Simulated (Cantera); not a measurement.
An isothermal, constant-pressure homogeneous reactor starts with C2H6 : O2 : N2 = 0.0059 : 0.0029 : 1 (molar parts), equivalence ratio 7.1, at 1223 K and 760 Torr. Integrator tolerance rtol = 1e-08.

Computed with Cantera and GRI-Mech 3.0 (53 species, 325 reactions). GRI-Mech 3.0 stops at C3 and has no aromatics, soot or wall deposition, so with more carbon than oxygen in the feed, carbon stays in small species such as C2H2 where larger ones or solid carbon would form.

Task: What does this change do: N2 1 to 1.8 parts?

Result: 
```csv
quantity,before,after
x(C2H6) at 10.0 s,2.78e-7 (gas-phase equilibrium 3.12e-8),1.27e-7 (gas-phase equilibrium 4.02e-9)
x(O2) at 10.0 s,9.45e-7 (gas-phase equilibrium <1e-12),2.07e-6 (gas-phase equilibrium <1e-12)
x(C2H) at 10.0 s,2.88e-12 (gas-phase equilibrium <1e-12),2.82e-12 (gas-phase equilibrium <1e-12)
x(H2O) at 10.0 s,0.00189 (gas-phase equilibrium 5.24e-9),0.00110 (gas-phase equilibrium 2.13e-9)
x(HCN) at 10.0 s,2.11e-8 (gas-phase equilibrium 0.00479),3.37e-8 (gas-phase equilibrium 0.00296)
x(H2O2) at 10.0 s,<1e-12 (gas-phase equilibrium <1e-12),<1e-12 (gas-phase equilibrium <1e-12)
```
